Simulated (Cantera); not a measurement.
A freely propagating, adiabatic, planar premixed flame of CH4 : C2H6 : O2 : N2 = 1 : 0.033 : 1.76 : 6.63 (molar parts), equivalence ratio 1.2, unburnt at 350 K and 760 Torr; mixture-averaged transport, grid criteria slope 0.08 and curve 0.16, no radiation.

Model: GRI-Mech 3.0 (53 species, 325 reactions), integrated in Cantera. Burning velocities carry a grid error of a few per cent, more on coarse grids.

What does this change do: N2 6.63 to 8.5 parts?


```csv
quantity,before,after
laminar burning velocity,44.2 cm/s,22.7 cm/s
thermal thickness,0.430 mm,0.703 mm
peak x(H2),0.0351,0.0276
peak x(CH2CO),0.000229,0.000183
peak x(H2O2),2.11e-5,2.11e-5
```

What does this change do: inlet temperature 350 to 525 K?


```tsv
quantity	before	after
laminar burning velocity	44.2 cm/s	92.2 cm/s
thermal thickness	0.430 mm	0.355 mm
peak x(H2)	0.0351	0.0375
peak x(CH2CO)	0.000229	0.000260
peak x(H2O2)	2.11e-5	1.42e-5
```
